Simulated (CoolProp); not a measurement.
A single-stage vapour-compression cycle with the fluid: evaporating at 203.15 K (dew point), condensing at 232.15 K (bubble point), superheat 0 K, subcooling 5 K, compressor efficiency 0.6, no pressure losses. The same conditions are run with several fluids, on thermodynamics alone (safety and materials aside).

Model: reference Helmholtz-energy equation of state of each fluid (carbonyl sulfide: Lemmon 2006; hydrogen sulfide: Lemmon 2006; R1234yf: Lemmon 2022; ethylene: Smukala 2000; R13: Platzer 1990; R22: Kamei 1995), in CoolProp. The equations of Platzer and Polt are older, rougher fits.

| fluid | cooling COP | pressure ratio | discharge temperature (K) | refrigerating effect (kJ/kg) | volumetric capacity (kJ/m³) |
|---|---|---|---|---|---|
| carbonyl sulfide | 3.79 | ___ | 322.1 | ___ | 386 |
| hydrogen sulfide | 3.73 | 4.08 | ___ | 510 | 630 |
| R1234yf | 3.91 | 5.32 | 262.8 | 173 | 131 |
| ethylene | 3.62 | 2.72 | 282.0 | 363 | ___ |
| R13 | 3.78 | 3.24 | 265.2 | 121 | 1430 |
| R22 | 3.84 | 4.91 | ___ | 225 | 239 |

Question: Complete the blanks.

Answer: 
- carbonyl sulfide, pressure ratio: 4.17
- carbonyl sulfide, refrigerating effect (kJ/kg): 294
- hydrogen sulfide, discharge temperature (K): 341.0
- ethylene, volumetric capacity (kJ/m³): 3480
- R22, discharge temperature (K): 302.8
